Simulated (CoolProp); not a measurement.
Vapour-liquid equilibrium of R134a (1) + CF3OCH3 (HFE-143m) (2) at 345.9 K; x and y are mole fractions of (1).

Values from CoolProp's multi-fluid Helmholtz-energy mixture model, Tillner-Roth 1994 and Akasaka 2012; pair parameters Bell 2016.

```tsv
x	bubble pressure (MPa)	y at the bubble point	dew pressure at overall composition x (MPa)	liquid density (mol/L)
0.05	1.923	0.056	1.921	8.962
0.15	1.966	0.166	1.960	9.011
0.25	2.007	0.271	1.999	9.065
0.35	2.045	0.374	2.036	9.123
0.45	2.081	0.474	2.073	9.184
0.55	2.116	0.572	2.108	9.250
0.65	2.148	0.669	2.142	9.320
0.75	2.179	0.765	2.175	9.393
0.85	2.209	0.859	2.206	9.471
0.95	2.237	0.953	2.236	9.552
```

No azeotrope shows between x = 0.05 and 0.95.

The pair parameters rest on a limited set of measurements; away from them the model extrapolates.
